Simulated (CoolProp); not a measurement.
The fluid at 298.15 K and 0.00403 MPa (gas) is heated at constant pressure to 416.7 K. The same conditions are run with several fluids, on thermodynamics alone (safety and materials aside).

Computed with CoolProp (reference Helmholtz-energy equation of state of each fluid (n-heptane: Span 2003; benzene: Thol 2012; R1234ze(E): Thol 2016; isopentane: Lemmon 2006; chloromethane (R40): Thol 2014)).

```
fluid                heat (kJ/kg)  final density (kg/m³)
-------------------  ------------  ---------------------
n-heptane                       ?                  0.117
benzene                       152                 0.0909
R1234ze(E)                      ?                      ?
isopentane                      ?                 0.0840
chloromethane (R40)           106                 0.0587
```

Question: Complete the blanks.

Answer: 
- n-heptane, heat (kJ/kg): 227
- R1234ze(E), heat (kJ/kg): 114
- R1234ze(E), final density (kg/m³): 0.133
- isopentane, heat (kJ/kg): 228
